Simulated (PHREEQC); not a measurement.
Predominance of As at 25 °C: total As 0.001 mol/kgw, in an inert sodium salt; pH is set by adding NaOH or an inert acid, and the ionic strength runs from 0.013 to 0.15 mol/kgw over the map. No CO2 enters from the air. The second axis is pe, inside the stability field of water, with full redox equilibrium. Only these solids could form: Arsenolite, As_native.  Each point names the form that holds most of the As.

Computed with PHREEQC (ion-association model, wateq4f.dat).

At pe = 0.5, how does the predominant form change with pH (grid from 1 to 13, step 1)?

As_native (solid) at pH 1 to 2; H3AsO3 (aq) at pH 3 to 6; H2AsO4- at pH 7; HAsO4-2 at pH 8 to 11; AsO4-3 at pH 12 to 13.

Phases and species missing from the database can't appear, and slow reactions may keep a real system off this map.
